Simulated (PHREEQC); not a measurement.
PHREEQC input (ion-association model, wateq4f.dat):

```
SOLUTION 1
  temp 48
  units mmol/kgw
  pH 7 charge
  Na 47
END
```

Output (species under 1e-08 mol/kgw left out):

```
Initial solution 1.

-----------------------------Solution composition------------------------------

	Elements           Molality       Moles

	Na                4.700e-02   4.700e-02

----------------------------Description of solution----------------------------

                                       pH  =  11.907      Charge balance
                                       pe  =   4.000
                        Activity of water  =   0.998
                 Ionic strength (mol/kgw)  =   4.700e-02
                       Mass of water (kg)  =   1.000e+00
                 Total alkalinity (eq/kg)  =   4.700e-02
                       Temperature (°C)  =  48.00
                  Electrical balance (eq)  =   0.000e+00
 Percent error, 100*(Cat-|An|)/(Cat+|An|)  =   0.00
                               Iterations  =   7
                                  Total H  = 1.110594e+02
                                  Total O  = 5.555322e+01

----------------------------Distribution of species----------------------------

                                               Log       Log       Log    mole V
   Species          Molality    Activity  Molality  Activity     Gamma  cm³/mol

   OH-             4.700e-02   3.801e-02    -1.328    -1.420    -0.092     (0)
   H2O             5.551e+01   9.984e-01     1.744    -0.001     0.000     18.22
Na            4.700e-02
   Na+             4.700e-02   3.855e-02    -1.328    -1.414    -0.086     (0)

------------------------------Saturation indices-------------------------------

  Phase               SI** log IAP   log K(321 K,   1 atm)

  H2(g)           -31.81    -35.06   -3.24  H2
  H2O(g)           -0.96     -0.00    0.96  H2O
  O2(g)           -12.36    -15.38   -3.02  O2

**For a gas, SI = log10(fugacity). Fugacity = pressure * phi / 1 atm.
  For ideal gases, phi = 1.
```

No solid was allowed to form. Complexes and solids missing from the database can't appear. Away from 25 °C the constants follow the database's enthalpies or fits; those with neither stay at their 25 °C values. Rows of some solids may be left out of the saturation table. The pe isn't typed and stays at its default of 4, so the indices of metals, sulfur and redox gases mean little. Solids whose constants lack an enthalpy keep their 25 °C log K in the table.
